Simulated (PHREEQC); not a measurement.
Make-up at 40 °C: 0.006 mol Al2(SO4)3, 8.4e-05 mol ZnCl2 and 0.049 mol HCl per kg of water. Closed to the air; pH follows from the charge balance.

Equilibrium calculation in PHREEQC: ion-association model, wateq4f.dat.

Problem. Give the saturation index SI = log(IAP/K) of Goslarite (ZnSO4:7H2O), Gibbsite (Al(OH)3), before anything precipitates. Which could form?

Solution. Goslarite -5.61; Gibbsite -5.91. All of them are undersaturated. (pH 1.47.)

Away from 25 °C the constants follow the database's enthalpies or fits; those with neither stay at their 25 °C values.
